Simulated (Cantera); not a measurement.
Ignition delay

Mixture: C2H4 : O2 : N2 = 1 : 1.5 : 9 (molar parts), equivalence ratio 2.0, at 1.00 bar, adiabatic and at constant volume. Ignition delay is the time to a rise of 400 K.

Detailed kinetics in Cantera: GRI-Mech 3.0 (53 species, 325 reactions). GRI-Mech 3.0 was tuned for natural gas; its chemistry of ethylene as a main component is partial and can be far from experiment.

```json
[
 {"T0 (K)": "1150", "delay (ms)": "2.50"},
 {"T0 (K)": "1250", "delay (ms)": "0.227"},
 {"T0 (K)": "1350", "delay (ms)": "0.0764"},
 {"T0 (K)": "1450", "delay (ms)": "0.0416"},
 {"T0 (K)": "1550", "delay (ms)": "0.0270"},
 {"T0 (K)": "1650", "delay (ms)": "0.0192"}
]
```

```
Property                                               Result
--------------------------------------------------  ---------
apparent activation energy between 1450 and 1650 K  77 kJ/mol
```
